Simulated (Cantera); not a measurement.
## Al + H2O + H2 (aluminium nitride and oxide growth)

Charge: 1 mol Al, 1.3 mol H2O, 6.3 mol H2.

Equilibrium computed with Cantera from the NASA thermochemical tables; the gas is ideal and each condensed phase is pure. Candidate condensed phases: Al, Al2O3, H2O; 19 gas species. Mutual solubility and eutectic melting of coexisting phases are not modelled. Gases not in the tables: Al(OH)3. Kinetics and transport are ignored.

Map the stable condensed phases over T = 1325, 1425, 1525, 1625, 1725, 1825, 1925, 2025, 2125 K and P in Pa = 10, 28, 77, 220, 600, 1700, 4600, 13000, 36000, 100000.


```
T in K \ P in Pa
             10     28     77    220    600   1700   4600  13000  36000 100000
   2125       A      A      A      A      A      A      A      A      A      A
   2025       A      A      A      A      A      A      A      A      A      A
   1925       A      A      A      A      A      A      A      A      A      B
   1825       A      A      A      A      A      A      A      A      B      B
   1725       A      A      A      A      A      A      A      B      B      B
   1625       A      A      A      A      A      B      B      B      B      B
   1525       A      A      A      A      B      B      B      B      B      B
   1425       A      A      B      B      B      B      B      B      B      B
   1325       B      B      B      B      B      B      B      B      B      B
```
A: Al2O3; B: Al + Al2O3.
